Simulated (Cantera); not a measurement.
A freely propagating, adiabatic, planar premixed flame of C2H6 : O2 : N2 = 1 : 3.65 : 13.7 (molar parts), equivalence ratio 0.96, unburnt at 648 K and 6.02 atm; mixture-averaged transport, grid criteria slope 0.08 and curve 0.16, no radiation.

Computed with Cantera and GRI-Mech 3.0 (53 species, 325 reactions). Burning velocities carry a grid error of a few per cent, more on coarse grids.

x: mole fraction of selected species; z is measured from the peak of heat release.

```csv
z (mm),T (K),u (m/s),x C2H6,x O2,x OH,x CO,x C2H2,x NO
-0.192,648,1.05,0.0544,0.199,<1e-8,1.47e-5,9.33e-8,<1e-8
-0.128,651,1.06,0.0543,0.198,<1e-8,8.97e-5,6.78e-7,<1e-8
-0.0958,660,1.07,0.0541,0.197,<1e-8,0.000373,3.40e-6,2.09e-8
-0.0639,[?],1.17,0.0526,0.191,<1e-8,0.00223,2.68e-5,1.54e-7
-0.0319,[?],1.76,0.0387,0.157,9.08e-6,0.0154,0.000262,2.26e-6
-0.0160,[?],2.47,0.0169,0.115,0.000193,0.0337,0.000682,7.13e-6
0,[?],3.22,0.00103,0.0681,0.00214,0.0533,0.00104,1.54e-5
0.0160,2052,3.55,2.59e-6,0.0412,0.00635,0.0517,0.000177,2.68e-5
0.0319,2132,3.67,<1e-8,0.0310,0.00846,0.0415,6.15e-6,3.63e-5
0.0639,2225,3.80,<1e-8,0.0242,0.00897,0.0300,<1e-8,4.92e-5
0.128,2322,3.94,<1e-8,0.0195,0.00810,0.0223,<1e-8,6.87e-5
0.255,2401,4.06,<1e-8,0.0159,0.00672,0.0169,<1e-8,9.99e-5
0.511,2447,4.12,<1e-8,0.0136,0.00570,0.0131,<1e-8,0.000149
```

**Question.** What belongs in the gaps?

**Answer.** 
- -0.0639, T (K): 714
- -0.0319, T (K): 1050
- -0.0160, T (K): 1450
- 0, T (K): 1859
